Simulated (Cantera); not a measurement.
Mixture: 4.42 % C2H4, 26.5 % O2, 69.0 % N2, at 0.987 atm, adiabatic and at constant volume. Ignition delay is the time to a rise of 400 K.

Model: GRI-Mech 3.0 (53 species, 325 reactions), integrated in Cantera. GRI-Mech 3.0 was tuned for natural gas; its chemistry of ethylene as a main component is partial and can be far from experiment.

Problem. At T0 = 1275 K, what is the delay, and which 5 reactions control it most (d ln τ / d ln k, from doubling and halving each rate constant)?

Solution. The delay is 0.117 ms.
```json
[
 {"reaction": "C2H4 + O <=> CH2CHO + H", "d ln τ / d ln k": "-0.92", "faster rate": "shortens it"},
 {"reaction": "C2H4 + O <=> CH3 + HCO", "d ln τ / d ln k": "0.84", "faster rate": "lengthens it"},
 {"reaction": "C2H3 + O2 <=> CH2CHO + O", "d ln τ / d ln k": "-0.84", "faster rate": "shortens it"},
 {"reaction": "H + O2 <=> O + OH", "d ln τ / d ln k": "-0.73", "faster rate": "shortens it"},
 {"reaction": "C2H3 + O2 <=> CH2O + HCO", "d ln τ / d ln k": "0.72", "faster rate": "lengthens it"}
]
```
